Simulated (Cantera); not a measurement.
# Counterflow diffusion flame

A counterflow diffusion flame at 0.640 bar, nozzles 20 mm apart: fuel side C2H4 : N2 = 1 : 0.47 (molar parts) at 500 K, oxidiser side O2 : N2 = 0.18 : 0.82 (molar parts) at 498 K, fuel mass flux 0.91 times the oxidiser's; mixture-averaged transport, no radiation.

Detailed kinetics in Cantera: GRI-Mech 3.0 (53 species, 325 reactions). GRI-Mech 3.0 was tuned for natural gas; its chemistry of ethylene as a main component is partial and can be far from experiment. GRI-Mech 3.0 has no aromatics or soot, which form on the fuel side of real flames. The maximum strain rate includes the flame's own expansion and is several times the mean.

| oxidiser flux (kg/m²/s) | max strain (1/s) | mean strain (1/s) | T max (K) | peak x OH | peak x H | peak x NO | peak x CO | peak x C2H2 |
|---|---|---|---|---|---|---|---|---|
| 0.16 | 186 | 34.9 | 2008 | 0.00593 | 0.00511 | 0.000266 | 0.0716 | 0.0670 |
| 0.21 | 237 | 45.8 | 1996 | 0.00590 | 0.00535 | 0.000254 | 0.0713 | 0.0665 |
| 0.27 | 298 | 58.9 | 1982 | 0.00581 | 0.00554 | 0.000239 | 0.0709 | 0.0657 |
| 0.35 | 376 | 76.3 | 1968 | 0.00571 | 0.00575 | 0.000222 | 0.0707 | 0.0648 |
| 0.45 | 472 | 98.1 | 1954 | 0.00560 | 0.00593 | 0.000205 | 0.0707 | 0.0638 |
| 0.59 | 604 | 129 | 1938 | 0.00547 | 0.00612 | 0.000185 | 0.0710 | 0.0625 |
| 0.76 | 760 | 166 | 1921 | 0.00530 | 0.00625 | 0.000164 | 0.0716 | 0.0610 |
| 0.98 | 955 | 214 | 1901 | 0.00508 | 0.00634 | 0.000142 | 0.0726 | 0.0590 |
| 1.3 | 1230 | 283 | 1874 | 0.00477 | 0.00634 | 0.000115 | 0.0743 | 0.0561 |
x: mole fraction; the columns are a selection and need not sum to one.
